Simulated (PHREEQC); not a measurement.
**Brine**

A solution holds 1.1 mol Na2CO3, 0.0023 mol Na2B4O7 and 0.56 mol KBr per kg of water, at 65 °C. Closed to the air; pH follows from the charge balance.

Model: ion-association model, wateq4f.dat, run in PHREEQC.

### Question
Give the saturation index SI = log(IAP/K) of Natron (Na2CO3:10H2O), Nahcolite (NaHCO3), before anything precipitates. Which could form?

### Answer
Natron -2.62; Nahcolite -2.18. All of them are undersaturated. (pH 10.30.)

Caution: at this ionic strength the ion-association model is outside its range; a Pitzer model would be the better tool where its parameters exist. At this temperature some constants are extrapolated from 25 °C, and those without enthalpy data are left unchanged.
